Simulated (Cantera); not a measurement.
**Carbothermic reduction: SiO2 + C + N2**

A closed system holds: 1 mol SiO2, 2.8 mol C, a varied amount of N2, at 1.33 mbar.

These are equilibrium values from Cantera (NASA tables, ideal gas, pure condensed phases), not measurements of a reactor. Candidate condensed phases: C, Si, SiC, SiO2, Si2N2O, Si3N4; 34 gas species. N2 is the only nitrogen source here; it is nearly inert below about 1500 K, so the nitride shown seldom forms there in practice. Mutual solubility and eutectic melting of coexisting phases are not modelled. The tables hold silica as quartz up to 1696 K and as liquid above; real silica turns to tridymite and cristobalite and melts near 1996 K. The numbers say what is thermodynamically allowed, not how fast it happens.

Q: Map the stable condensed phases over T = 898, 998, 1098, 1198, 1298, 1398, 1498, 1598, 1698, 1798, 1898, 1998 K and n(N2) in mol = 0.18, 0.98, 1.8, 2.6, 3.4, 4.2, 5.

A: 
```
T in K \ n(N2) in mol
         0.18 0.98  1.8  2.6  3.4  4.2    5
   1998     A    A    A    A    A    A    A
   1898     A    A    A    A    A    A    A
   1798     A    A    A    A    A    A    A
   1698     A    A    A    A    A    A    A
   1598     A    A    A    A    A    A    A
   1498     B    B    B    B    B    B    B
   1398     C    D    D    D    D    D    D
   1298     E    D    D    D    D    D    D
   1198     E    E    D    D    D    D    D
   1098     E    E    E    E    E    E    E
    998     E    E    E    E    E    E    E
    898     E    E    E    E    E    E    E
```
A: SiC; B: SiC + Si2N2O; C: C + SiC + Si2N2O; D: C + Si2N2O; E: C + SiO2 + Si2N2O.
